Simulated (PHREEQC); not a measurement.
PHREEQC input (ion-association model, phreeqc.dat):

```
SOLUTION 1
  temp 25
  units mol/kgw
  pH 7 charge
  S(6) 0.0048
  K 0.0048
  N(5) 0.0324
  Mn(2) 0.0002
  Zn 0.016
END
```

Output (species under 1e-10 mol/kgw left out):

```
Initial solution 1.

-----------------------------Solution composition------------------------------

	Elements           Molality       Moles

	K                 4.800e-03   4.800e-03
	Mn(2)             2.000e-04   2.000e-04
	N(5)              3.240e-02   3.240e-02
	S(6)              4.800e-03   4.800e-03
	Zn                1.600e-02   1.600e-02

----------------------------Description of solution----------------------------

                                       pH  =   2.436      Charge balance
                                       pe  =   4.000
    Specific Conductance (µS/cm,  25°C)  = 5097
                        Density (g/cm³)  =   1.00001
                               Volume (L)  =   1.00371
                        Activity of water  =   0.999
                 Ionic strength (mol/kgw)  =   5.502e-02
                       Mass of water (kg)  =   1.000e+00
                 Total alkalinity (eq/kg)  =  -4.800e-03
                       Temperature (°C)  =  25.00
                  Electrical balance (eq)  =   7.314e-11
 Percent error, 100*(Cat-|An|)/(Cat+|An|)  =   0.00
                               Iterations  =   8
                                  Total H  = 1.110172e+02
                                  Total O  = 5.562262e+01

----------------------------Distribution of species----------------------------

                                               Log       Log       Log    mole V
   Species          Molality    Activity  Molality  Activity     Gamma  cm³/mol

   H+              4.309e-03   3.662e-03    -2.366    -2.436    -0.071      0.00
   H2O             5.551e+01   9.990e-01     1.744    -0.000     0.000     18.07
K             4.800e-03
   K+              4.763e-03   3.841e-03    -2.322    -2.416    -0.093      9.18
   KSO4-           3.689e-05   3.037e-05    -4.433    -4.518    -0.084     34.30
Mn(2)         2.000e-04
   Mn+2            1.828e-04   8.604e-05    -3.738    -4.065    -0.327    -18.65
   MnSO4           1.700e-05   1.721e-05    -4.770    -4.764     0.006     22.54
   Mn(NO3)2        2.269e-07   2.298e-07    -6.644    -6.639     0.006     41.04
N(5)          3.240e-02
   NO3-            3.240e-02   2.590e-02    -1.489    -1.587    -0.097     29.69
   Mn(NO3)2        2.269e-07   2.298e-07    -6.644    -6.639     0.006     41.04
S(6)          4.800e-03
   SO4-2           2.505e-03   1.125e-03    -2.601    -2.949    -0.348     15.28
   ZnSO4           1.679e-03   1.701e-03    -2.775    -2.769     0.006     21.71
   HSO4-           4.911e-04   4.006e-04    -3.309    -3.397    -0.088     40.46
   KSO4-           3.689e-05   3.037e-05    -4.433    -4.518    -0.084     34.30
   Zn(SO4)2-2      3.514e-05   1.556e-05    -4.454    -4.808    -0.354    -11.97
   MnSO4           1.700e-05   1.721e-05    -4.770    -4.764     0.006     22.54
Zn            1.600e-02
   Zn+2            1.429e-02   6.448e-03    -1.845    -2.191    -0.345    -24.83
   ZnSO4           1.679e-03   1.701e-03    -2.775    -2.769     0.006     21.71
   Zn(SO4)2-2      3.514e-05   1.556e-05    -4.454    -4.808    -0.354    -11.97
   ZnOH+           2.365e-09   1.929e-09    -8.626    -8.715    -0.088     (0)

------------------------------Saturation indices-------------------------------

  Phase               SI** log IAP   log K(298 K,   1 atm)

  H2(g)           -12.92    -16.02   -3.10  H2
  H2O(g)           -1.50     -0.00    1.50  H2O
  Hausmannite     -45.74     15.29   61.03  Mn3O4
  Manganite       -18.10      7.24   25.34  MnOOH
  O2(g)           -57.44    -60.34   -2.89  O2
  Pyrochroite     -14.39      0.81   15.20  Mn(OH)2
  Pyrolusite      -27.70     13.68   41.38  MnO2:H2O
  Zn(OH)2(e)       -8.82      2.68   11.50  Zn(OH)2

**For a gas, SI = log10(fugacity). Fugacity = pressure * phi / 1 atm.
  For ideal gases, phi = 1.
```

This is a speciation only: nothing precipitates in the calculation. Rows of some solids may be left out of the saturation table. The pe isn't typed and stays at its default of 4, so the indices of metals, sulfur and redox gases mean little.
